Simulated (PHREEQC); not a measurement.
A solution holds 0.18 mol/kgw KHCO3, 0.00094 mol/kgw Na2HPO4 and 0.00088 mol/kgw NaCl, at 25 °C. Closed to the air; pH follows from the charge balance.

Computed with PHREEQC (ion-association model, phreeqc.dat).

Each row changes one thing in this solution. This is a speciation only: nothing precipitates in the calculation.

```tsv
case	pH	ionic strength (mol/kgw)	Na+ (mol/kgw)
as made	8.08	0.186	0.00259
0.016 mol/kgw (NH4)2SO4 added	7.98	?	0.00256
Na2HPO4 from 0.00094 to 0.00103 mol/kgw	8.08	0.186	0.00275
Na2HPO4 left out	8.08	0.183	0.000825
KHCO3 left out	9.02	0.00368	0.00276
temperature from 25 to 30 °C	8.05	0.186	0.00258
NaCl left out	8.09	0.185	0.00176
temperature from 25 to 75 °C	?	0.186	0.00236
```

Q: What belongs in the gaps?

A: 
- 0.016 mol/kgw (NH4)2SO4 added, ionic strength (mol/kgw): 0.223
- temperature from 25 to 75 °C, pH: 7.92

Complexes and solids missing from the database can't appear. Carbamate, which ammonia and carbonate form, is missing from the database. Away from 25 °C the constants follow the database's enthalpies or fits; those with neither stay at their 25 °C values.
